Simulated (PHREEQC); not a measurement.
PHREEQC input (ion-association model, phreeqc.dat):

```
SOLUTION 1
  temp 20
  units mol/kgw
  pH 7 charge
  S(-2) 0.01
  Cl 0.0052
END
```

Output:

```
Initial solution 1.

-----------------------------Solution composition------------------------------

	Elements           Molality       Moles

	Cl                5.200e-03   5.200e-03
	S(-2)             1.000e-02   1.000e-02

----------------------------Description of solution----------------------------

                                       pH  =   2.314      Charge balance
                                       pe  =   4.000
    Specific Conductance (µS/cm,  20°C)  = 1867
                        Density (g/cm³)  =   0.99827
                               Volume (L)  =   1.00227
                        Activity of water  =   1.000
                 Ionic strength (mol/kgw)  =   5.200e-03
                       Mass of water (kg)  =   1.000e+00
                 Total alkalinity (eq/kg)  =  -5.200e-03
                       Temperature (°C)  =  20.00
                  Electrical balance (eq)  =   2.816e-17
 Percent error, 100*(Cat-|An|)/(Cat+|An|)  =   0.00
                               Iterations  =  10
                                  Total H  = 1.110376e+02
                                  Total O  = 5.550622e+01

----------------------------Distribution of species----------------------------

                                               Log       Log       Log    mole V
   Species          Molality    Activity  Molality  Activity     Gamma  cm³/mol

   H+              5.200e-03   4.852e-03    -2.284    -2.314    -0.030      0.00
   OH-             1.524e-12   1.410e-12   -11.817   -11.851    -0.034     -4.29
   H2O             5.551e+01   9.997e-01     1.744    -0.000     0.000     18.05
Cl            5.200e-03
   Cl-             5.200e-03   4.814e-03    -2.284    -2.317    -0.034     17.94
H(0)          3.503e-16
   H2              1.751e-16   1.753e-16   -15.757   -15.756     0.001     28.61
O(0)          0.000e+00
   O2              0.000e+00   0.000e+00   -62.510   -62.509     0.001     29.98
S(-2)         1.000e-02
   H2S             1.000e-02   1.001e-02    -2.000    -1.999     0.001     37.14
   HS-             2.179e-07   2.017e-07    -6.662    -6.695    -0.034     20.38
   S-2             4.785e-18   3.543e-18   -17.320   -17.451    -0.130     (0)

------------------------------Saturation indices-------------------------------

  Phase               SI** log IAP   log K(293 K,   1 atm)

  H2(g)           -12.67    -15.76   -3.09  H2
  H2O(g)           -1.63     -0.00    1.63  H2O
  H2S(g)           -1.00     -9.01   -8.00  H2S
  O2(g)           -59.65    -62.51   -2.85  O2
  Sulfur            5.63     10.63    5.00  S

**For a gas, SI = log10(fugacity). Fugacity = pressure * phi / 1 atm.
  For ideal gases, phi = 1.
```

No solid was allowed to form. Rows of some solids may be left out of the saturation table. The pe isn't typed and stays at its default of 4, so the indices of metals, sulfur and redox gases mean little.
